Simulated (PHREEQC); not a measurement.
PHREEQC input (ion-association model, phreeqc.dat):

```
SOLUTION 1
  temp 10
  units mmol/kgw
  pH 7 charge
  P 3.2
  Na 3.2
  C(4) 1 CO2(g) -3.4
END
```

Output (species under 1e-12 mol/kgw left out):

```
Initial solution 1.

-----------------------------Solution composition------------------------------

	Elements           Molality       Moles

	C(4)              2.201e-05   2.201e-05  Equilibrium with CO2(g)
	Na                3.200e-03   3.200e-03
	P                 3.200e-03   3.200e-03

----------------------------Description of solution----------------------------

                                       pH  =   4.900      Charge balance
                                       pe  =   4.000
    Specific Conductance (µS/cm,  10°C)  = 174
                        Density (g/cm³)  =   0.99998
                               Volume (L)  =   1.00040
                        Activity of water  =   1.000
                 Ionic strength (mol/kgw)  =   3.230e-03
                       Mass of water (kg)  =   1.000e+00
                 Total alkalinity (eq/kg)  =  -1.509e-18
                       Total CO2 (mol/kg)  =   2.201e-05
                       Temperature (°C)  =  10.00
                  Electrical balance (eq)  =  -1.359e-18
 Percent error, 100*(Cat-|An|)/(Cat+|An|)  =  -0.00
                               Iterations  =  10
                                  Total H  = 1.110188e+02
                                  Total O  = 5.551906e+01

----------------------------Distribution of species----------------------------

                                               Log       Log       Log    mole V
   Species          Molality    Activity  Molality  Activity     Gamma  cm³/mol

   H+              1.330e-05   1.258e-05    -4.876    -4.900    -0.024      0.00
   OH-             2.486e-10   2.339e-10    -9.604    -9.631    -0.027     -4.99
   H2O             5.551e+01   9.999e-01     1.744    -0.000     0.000     18.02
C(4)          2.201e-05
   CO2             2.139e-05   2.141e-05    -4.670    -4.669     0.000     33.66
   HCO3-           6.213e-07   5.856e-07    -6.207    -6.232    -0.026     23.17
   NaHCO3          1.084e-09   1.085e-09    -8.965    -8.964     0.000      1.80
   (CO2)2          4.896e-12   4.900e-12   -11.310   -11.310     0.000     67.32
   CO3-2           1.919e-12   1.514e-12   -11.717   -11.820    -0.103     -7.28
Na            3.200e-03
   Na+             3.200e-03   3.014e-03    -2.495    -2.521    -0.026     -2.45
   NaHPO4-         8.439e-08   7.954e-08    -7.074    -7.099    -0.026     34.04
   NaHCO3          1.084e-09   1.085e-09    -8.965    -8.964     0.000      1.80
P             3.200e-03
   H2PO4-          3.178e-03   2.995e-03    -2.498    -2.524    -0.026     33.54
   HPO4-2          1.718e-05   1.354e-05    -4.765    -4.869    -0.104      7.09
   H3PO4           4.591e-06   4.594e-06    -5.338    -5.338     0.000     46.38
   NaHPO4-         8.439e-08   7.954e-08    -7.074    -7.099    -0.026     34.04

------------------------------Saturation indices-------------------------------

  Phase               SI** log IAP   log K(283 K,   1 atm)

  CO2(g)           -3.40     -4.67   -1.27  CO2	 Pressure   0.0 atm, phi 1.000
  H2(g)           -17.83    -20.88   -3.05  H2
  H2O(g)           -1.91     -0.00    1.91  H2O
  O2(g)           -52.95    -55.71   -2.77  O2

**For a gas, SI = log10(fugacity). Fugacity = pressure * phi / 1 atm.
  For ideal gases, phi = 1.
```

This is a speciation only: nothing precipitates in the calculation. At this temperature some constants are extrapolated from 25 °C, and those without enthalpy data are left unchanged. Rows of some solids may be left out of the saturation table. The pe isn't typed and stays at its default of 4, so the indices of metals, sulfur and redox gases mean little. Solids whose constants lack an enthalpy keep their 25 °C log K in the table.
